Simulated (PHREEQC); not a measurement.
PHREEQC input (ion-association model, wateq4f.dat):

```
SOLUTION 1
  temp 25
  units mol/kgw
  pH 7 charge
  B 0.037
  F 0.148
  N(-3) 0.037
END
```

Output (species under 1e-08 mol/kgw left out):

```
Initial solution 1.

-----------------------------Solution composition------------------------------

	Elements           Molality       Moles

	B                 3.700e-02   3.700e-02
	F                 1.480e-01   1.480e-01
	N(-3)             3.700e-02   3.700e-02

----------------------------Description of solution----------------------------

                                       pH  =   2.831      Charge balance
                                       pe  =   4.000
                        Activity of water  =   0.999
                 Ionic strength (mol/kgw)  =   3.871e-02
                       Mass of water (kg)  =   1.000e+00
                 Total alkalinity (eq/kg)  =  -1.110e-01
                       Temperature (°C)  =  25.00
                  Electrical balance (eq)  =   2.672e-14
 Percent error, 100*(Cat-|An|)/(Cat+|An|)  =   0.00
                               Iterations  =  10
                                  Total H  = 1.111749e+02
                                  Total O  = 5.551344e+01

----------------------------Distribution of species----------------------------

                                               Log       Log       Log    mole V
   Species          Molality    Activity  Molality  Activity     Gamma  cm³/mol

   H+              1.709e-03   1.477e-03    -2.767    -2.831    -0.063      0.00
   H2O             5.551e+01   9.986e-01     1.744    -0.001     0.000     18.07
B             3.700e-02
   BF4-            3.289e-02   2.696e-02    -1.483    -1.569    -0.086     (0)
   BF3OH-          2.259e-03   1.851e-03    -2.646    -2.733    -0.086     (0)
   H3BO3           1.269e-03   1.281e-03    -2.896    -2.893     0.004     (0)
   BF2(OH)2-       5.761e-04   4.722e-04    -3.239    -3.326    -0.086     (0)
   BF(OH)3-        1.504e-06   1.233e-06    -5.823    -5.909    -0.086     (0)
F             1.480e-01
   BF4-            3.289e-02   2.696e-02    -1.483    -1.569    -0.086     (0)
   HF              5.307e-03   5.354e-03    -2.275    -2.271     0.004     (0)
   F-              2.919e-03   2.417e-03    -2.535    -2.617    -0.082     (0)
   BF3OH-          2.259e-03   1.851e-03    -2.646    -2.733    -0.086     (0)
   BF2(OH)2-       5.761e-04   4.722e-04    -3.239    -3.326    -0.086     (0)
   H2F2            7.404e-05   7.471e-05    -4.131    -4.127     0.004     (0)
   HF2-            5.996e-05   4.966e-05    -4.222    -4.304    -0.082     (0)
   BF(OH)3-        1.504e-06   1.233e-06    -5.823    -5.909    -0.086     (0)
N(-3)         3.700e-02
   NH4+            3.700e-02   3.092e-02    -1.432    -1.510    -0.078     (0)
   NH3             1.193e-08   1.193e-08    -7.923    -7.923     0.000     (0)

------------------------------Saturation indices-------------------------------

  Phase               SI** log IAP   log K(298 K,   1 atm)

  H2(g)           -13.66    -16.81   -3.15  H2
  H2O(g)           -1.51     -0.00    1.51  H2O
  NH3(g)           -9.69     -7.92    1.77  NH3
  O2(g)           -55.87    -58.76   -2.89  O2

**For a gas, SI = log10(fugacity). Fugacity = pressure * phi / 1 atm.
  For ideal gases, phi = 1.
```

No solid was allowed to form. Complexes and solids missing from the database can't appear. Real BF4- forms and hydrolyses slowly; the run takes it at equilibrium. Rows of some solids may be left out of the saturation table. The pe isn't typed and stays at its default of 4, so the indices of metals, sulfur and redox gases mean little.
